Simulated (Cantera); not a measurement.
Charge: 1 mol acetone, 0.011 mol O2, 1.1 mol H2, at 875 °C and 24.0 bar.

Equilibrium computed with Cantera from the NASA thermochemical tables; the gas is ideal and each condensed phase is pure. Candidate condensed phases: C, C6H6, C7H8, C8H18, H2O; 110 gas species. The feed counts by its element totals alone. Kinetics and transport are ignored.

Base state: H2 0.572, CH4 0.187, CO 0.134, H2O 0.0886, CO2 0.0176, C2H6 3.37e-5 (mole fractions); condensed: C(graphite).

Problem. What changes in the equilibrium state with this change: temperature from 875 °C to 1927 °C?

Solution. 
```json
[
 {"species": "H2", "before": "0.572", "after": "0.792"},
 {"species": "CO", "before": "0.134", "after": "0.200"},
 {"species": "CH4", "before": "0.187", "after": "0.00396"},
 {"species": "H2O", "before": "0.0886", "after": "0.000217"},
 {"species": "CO2", "before": "0.0176", "after": "1.04e-5"},
 {"species": "C2H2 (acetylene)", "before": "2.13e-8", "after": "0.00203"},
 {"species": "H", "before": "1.11e-8", "after": "0.00102"},
 {"species": "CH3", "before": "6.76e-8", "after": "9.80e-5"},
 {"species": "C2H6", "before": "3.37e-5", "after": "4.25e-7"},
 {"species": "C(graphite), mol", "before": "1.66", "after": "1.94"}
]
```
